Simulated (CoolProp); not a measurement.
A single-stage vapour-compression cycle with the fluid: evaporating at 271.15 K (dew point), condensing at 314.15 K (bubble point), superheat 2 K, subcooling 2 K, compressor efficiency 0.8, no pressure losses. The same conditions are run with several fluids, on thermodynamics alone (safety and materials aside).

The numbers come from the reference Helmholtz-energy equation of state of each fluid (R227EA: Lemmon 2016; R113: Marx 1992; R1336mzz(E): Akasaka 2023; trans-2-butene: Lemmon 2005; 1-butene: Lemmon 2005; isobutene: Lemmon 2005) in CoolProp.

```csv
fluid,cooling COP,pressure ratio,discharge temperature (K),refrigerating effect (kJ/kg),volumetric capacity (kJ/m³)
R227EA,3.77,3.98,314.1,79.2,[?]
R113,4.37,5.94,318.7,123,140
R1336mzz(E),4.05,4.92,314.1,109,546
trans-2-butene,[?],4.16,325.6,316,[?]
1-butene,[?],3.93,325.3,[?],[?]
isobutene,4.27,3.93,323.3,294,934
```

### Question
What belongs in the gaps?

### Answer

- R227EA, volumetric capacity (kJ/m³): 1160
- trans-2-butene, cooling COP: 4.34
- trans-2-butene, volumetric capacity (kJ/m³): 737
- 1-butene, cooling COP: 4.30
- 1-butene, refrigerating effect (kJ/kg): 297
- 1-butene, volumetric capacity (kJ/m³): 920

The compression ends wet for: R227EA; R1336mzz(E).
